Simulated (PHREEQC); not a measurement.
0.015 g of hydrous ferric oxide (600 m²/g; 0.2 weak and 0.005 strong sites per Fe, Dzombak-Morel constants, diffuse double layer) in 1 kg of water with 0.005 mol/kgw of an inert sodium salt and 2.7e-07 mol/kgw Na2HAsO4, 1.8e-06 mol/kgw NaAsO2 and 2.8e-05 mol/kgw NaF, at 25 °C; the pH is set by adding NaOH or the inert anion's acid. The system is closed to oxygen. No CO2 enters from the air. No solid was allowed to form.

Base run: PHREEQC, ion-association model, wateq4f.dat. Each further column changes one thing. The table gives F sorbed (%).

```csv
pH,base,no electrostatic term (-no_edl),background salt from 0.005 to 0.0005 mol/kgw,oxide from 0.015 to 0.075 g/kgw,2.6e-05 mol/kgw NiCl2 added
4,33.6,0.1,43.1,83.2,33.5
4.38,28.4,0.1,36.2,77.6,28.3
5.12,16.7,0.1,21.2,57.7,16.7
5.5,11.3,0.1,14.3,44.2,11.3
5.88,6.9,0.1,8.7,30.4,7.0
6.62,2.0,0.1,2.4,10.5,2.2
7,1.0,0.1,1.1,5.2,1.1
7.38,0.4,0.1,0.5,2.4,0.6
8.12,0.1,0.1,0.1,0.5,0.2
8.5,0.0,0.1,0.0,0.2,0.1
8.88,0.0,0.1,0.0,0.1,0.1
9.62,0.0,0.0,0.0,0.0,0.0
10,0.0,0.0,0.0,0.0,0.0
```

 In at least one series the solution becomes supersaturated in solids that the run did not let form, among them Ni(OH)2. The database has no arsenate complexes of Ni.
